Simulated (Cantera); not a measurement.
What does this Cantera script print?

```python
import numpy as np
import cantera as ct

gas_names = """
    Electron C C+ C- CCL CCL2 CCL3 CCL4 CH CH+ CHCL CHCL3 CH2 CH2CL2 CH3 CH3CL CH4 C2 C2+ C2- C2CL2
    C2CL4 C2CL6 C2H C2HCL C2H2,acetylene C2H2,vinylidene C2H3,vinyl C2H4 C2H5 C2H6 C3 C3H3,propargyl
    C3H4,allene C3H4,propyne C3H4,cyclo- C3H5,allyl C3H6,propylene C3H6,cyclo- C3H7,n-propyl
    C3H7,i-propyl C3H8 C4 C4H2 C4H4,1,3-cyclo- C4H6,butadiene C4H6,2-butyne C4H6,cyclo- C4H8,1-butene
    C4H8,cis2-buten C4H8,tr2-butene C4H8,isobutene C4H8,cyclo- C4H9,n-butyl C4H9,i-butyl C4H9,s-butyl
    C4H9,t-butyl C4H10,isobutane C4H10,n-butane C5 C5H6,1,3cyclo- C5H8,cyclo- C5H10,1-pentene
    C5H10,cyclo- C5H11,pentyl C5H11,t-pentyl C5H12,n-pentane C5H12,i-pentane CH3C(CH3)2CH3 C6H2
    C6H5,phenyl C6H6 C6H10,cyclo- C6H12,1-hexene C6H12,cyclo- C6H13,n-hexyl C7H7,benzyl C7H8
    C7H14,1-heptene C7H15,n-heptyl C7H16,n-heptane C8H8,styrene C8H10,ethylbenz C8H16,1-octene
    C8H17,n-octyl C8H18,isooctane C8H18,n-octane C9H19,n-nonyl C10H8,naphthale C10H21,n-decyl
    C12H9,o-bipheny C12H10,bipheny CL CL+ CL- CL2 H H+ H- HCL H2 H2+ H2-
""".split()
cond_names = """
    C(gr) C6H6(L) C7H8(L) C8H18(L),n-octa
""".split()


def load(file, names, dense=False):
    # The tables refer to 1 bar. Condensed volumes are neglected.
    table = {s.name: s for s in ct.Species.list_from_file(file)}
    out = []
    for n in names:
        d = dict(table[n].input_data)
        d["thermo"] = dict(d["thermo"], **{"reference-pressure": 1e5})
        if dense:
            d["equation-of-state"] = {"model": "constant-volume", "density": "1e6 g/cm^3"}
        out.append(ct.Species.from_dict(d))
    return out


gas = ct.Solution(thermo="ideal-gas", species=load("nasa_gas.yaml", gas_names))
cond = {s.name: ct.Solution(thermo="fixed-stoichiometry", species=[s], name=s.name)
        for s in load("nasa_condensed.yaml", cond_names, dense=True)}
atoms = {
    'CCl4': {'C': 1, 'CL': 4},
    'H2': {'H': 2},
}
top_T = {'C(gr)': 4500}  # K; cautious upper limits of use, not melting points


def equilibrate(T, P, feed):
    n = {}
    for name, mol in feed.items():
        for a, k in atoms[name].items():
            n[a] = n.get(a, 0.0) + k * mol
    gas.TPX = T, P, n
    mass = sum(n.values()) * gas.mean_molecular_weight
    gas.equilibrate("TP")
    valid = [c for c in cond.values() if c.min_temp <= T <= top_T.get(c.name, c.max_temp)]
    mix = ct.Mixture([(gas, mass / gas.mean_molecular_weight)] + [(c, 0.0) for c in valid])
    mix.T, mix.P = T, P
    mix.equilibrate("TP", solver="vcs", rtol=1e-11, max_steps=5000)
    return mix


results = []
feed = {'CCl4': 1, 'H2': 0.092}  # mol
P = 52000  # Pa
for T in [2500, 3000, 3500, 4000, 4500, 5000]:
    mix = equilibrate(T, P, feed)
    results.append((T, P, feed, dict(zip(mix.species_names, mix.species_moles))))

top = {s: max(r[3][s] / sum(r[3][g] for g in gas_names) for r in results) for s in gas_names}
cols = sorted((s for s in top if top[s] > 0.001), key=lambda s: -top[s])[:7]
seen = [c for c in cond_names if any(r[3].get(c, 0) > 1e-12 for r in results)]
print("log10 of partial pressures in bar; condensed amounts in mol")
print(f"{'T/K':>10s}" + "".join(f"{s[:9]:>10s}" for s in cols + seen))
for T, P, feed, n in results:
    ng = sum(n[g] for g in gas_names)
    print(f"{T:10.4g}" + "".join(f"{np.log10(max(n[s] / ng * P / 1e5, 1e-99)):10.3f}" for s in cols)
          + "".join(f"{n.get(c, 0):10.4g}" for c in seen))
```

Result:

```
log10 of partial pressures in bar; condensed amounts in mol
       T/K        CL         C        C3       HCL       CL2         H        C2     C(gr)
      2500    -0.323    -6.779    -6.304    -1.606    -1.714    -4.633    -7.339    0.9974
      3000    -0.307    -4.295    -3.506    -1.636    -2.576    -3.099    -4.499    0.9888
      3500    -0.338    -2.527    -1.534    -1.856    -3.276    -2.155    -2.485   0.07466
      4000    -0.350    -1.723    -1.627    -2.369    -3.781    -1.800    -2.020         0
      4500    -0.374    -1.234    -2.108    -2.998    -4.200    -1.738    -1.932         0
      5000    -0.391    -1.052    -3.121    -3.548    -4.528    -1.735    -2.280         0
```

Equilibrium computed with Cantera from the NASA thermochemical tables; the gas is ideal and each condensed phase is pure. The tables' values for CCl are old estimates; treat these amounts as uncertain.
